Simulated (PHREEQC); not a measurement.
Synthetic water in mg/kgw, 11 °C, pH 3.65, pe 12.3: Na 397; K 137; Ca 335; Mg 27.4; Cl 128; S(6) as SO4 1710; Sr 6.44; Cu(2) 3.52; Zn 1.53; Cd 15.2; O(0) (dissolved oxygen) 2.68.

Valence states are taken as typed.

All values are PHREEQC results (ion-association model, phreeqc.dat), not measurements.

### Question
Give the saturation index SI = log(IAP/K) of Sylvite (KCl), Celestite (SrSO4), Gypsum (CaSO4:2H2O), Halite (NaCl), before anything precipitates. Which could form?

### Answer
Sylvite -5.92; Celestite -0.24; Gypsum -0.18; Halite -5.95. All of them are undersaturated. (pH 3.65.)

Constants without temperature data keep their 25 °C values here.
